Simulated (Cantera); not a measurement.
A perfectly stirred reactor is fed with 5.97 % C2H4, 23.6 % O2, 70.4 % N2, equivalence ratio 0.76, at 700000 Pa; it is adiabatic with a 548 K inlet, and is followed from long to short residence time, starting on the burning branch (τ in s: 0.021, 0.012, 0.0074, 0.0044, 0.0026, 0.0016, 0.00092, 0.00055, 0.00033, 0.00019, 0.00012, 6.9e-05, 4.1e-05).

Computed with Cantera and GRI-Mech 3.0 (53 species, 325 reactions). GRI-Mech 3.0 was tuned for natural gas; its chemistry of ethylene as a main component is partial and can be far from experiment.

Q: Predict: blow-out, bracketed by the residence times tried; x(C2H4) at τ = 21.0 ms; x(O2) at τ = 21.0 ms; x(CH4) at τ = 21.0 ms; x(CH2) at τ = 21.0 ms; x(H2O) at τ = 21.0 ms; x(C2H4) at τ = 0.920 ms; x(O2) at τ = 0.920 ms; x(CH4) at τ = 0.920 ms; x(CH2) at τ = 0.920 ms; x(H2O) at τ = 0.920 ms.

A: 
```
Quantity                                                                          Result
------------------------------------------------  --------------------------------------
blow-out, bracketed by the residence times tried  burning at 41.0 µs, the shortest tried
x(C2H4) at τ = 21.0 ms                                                           5.58e-7
x(O2) at τ = 21.0 ms                                                              0.0539
x(CH4) at τ = 21.0 ms                                                            1.51e-8
x(CH2) at τ = 21.0 ms                                                            2.50e-8
x(H2O) at τ = 21.0 ms                                                              0.114
x(C2H4) at τ = 0.920 ms                                                          1.06e-5
x(O2) at τ = 0.920 ms                                                             0.0580
x(CH4) at τ = 0.920 ms                                                           2.63e-7
x(CH2) at τ = 0.920 ms                                                           5.15e-7
x(H2O) at τ = 0.920 ms                                                             0.113
```
